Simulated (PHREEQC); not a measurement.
HF is added in steps, without added water, to 1 kg of water holding 0.0023 mol/kgw PbCl2 and 0.00038 mol/kgw Cu(NO3)2, at 25 °C. Oxygen alone is held at its pressure in air (log pO2 = -0.68). The system is closed to CO2. Solids allowed: PbF2, Matlockite, Cu(OH)2, Atacamite, Cu2(OH)3NO3, Litharge, Cotunnite, Laurionite, CuF2:2H2O. Others were left out.

Base run: PHREEQC, ion-association model, wateq4f.dat. Each further column changes one thing. The table gives F in solution (mol/kgw).

```csv
HF added (mol),base,Debye-Hückel limiting law,Davies equation for every ion,metal-ligand complexes left out,all activity coefficients set to 1
0,0,0,0,0,0
0.0001083,8.52e-5,8.95e-5,8.49e-5,7.13e-5,5.52e-5
0.0002167,9.95e-5,0.000104,9.91e-5,8.40e-5,6.60e-5
0.000325,0.000115,0.000120,0.000115,9.81e-5,7.80e-5
0.0003792,0.000124,0.000129,0.000123,0.000106,8.45e-5
0.0004875,0.000142,0.000147,0.000141,0.000122,9.85e-5
0.0005958,0.000162,0.000168,0.000161,0.000140,0.000114
0.0007042,0.000184,0.000190,0.000183,0.000160,0.000132
0.0008125,0.000208,0.000214,0.000207,0.000182,0.000151
0.0009208,0.000234,0.000241,0.000233,0.000207,0.000173
0.000975,0.000248,0.000255,0.000247,0.000220,0.000184
0.001083,0.000278,0.000286,0.000277,0.000249,0.000210
0.001192,0.000311,0.000319,0.000310,0.000280,0.000238
0.0013,0.000347,0.000355,0.000346,0.000314,0.000269
```
